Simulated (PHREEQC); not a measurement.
Predominance of Ca at 25 °C: total Ca 9e-06 mol/kgw, in an inert sodium salt; pH is set by adding NaOH or an inert acid, and the ionic strength runs from 0.010 to 0.63 mol/kgw over the map. No CO2 enters from the air. The second axis is log10 of total P in mol/kgw; Ca is present as Ca, under 0.21 atm of O2. Solids allowed: Portlandite, Hydroxyapatite. Others were left out.  Each point names the form that holds most of the Ca.

All values are PHREEQC results (ion-association model, wateq4f.dat), not measurements.

**Question.** At log total P = -2.45, how does the predominant form change with pH (grid from 1 to 13, step 0.75)?

**Answer.** Ca+2 at pH 1 to 7.75; Hydroxyapatite (solid) at pH 8.5 to 10.75; CaPO4- at pH 11.5; Hydroxyapatite (solid) at pH 12.25 to 13.

**Question.** At log total P = -4.95, how does the predominant form change with pH (grid from 1 to 13, step 0.75)?

**Answer.** Ca+2 at pH 1 to 10; Hydroxyapatite (solid) at pH 10.75 to 13.

Phases and species missing from the database can't appear, and slow reactions may keep a real system off this map. H3PO4, which wateq4f.dat lacks, is added to it with the constant of phreeqc.dat.
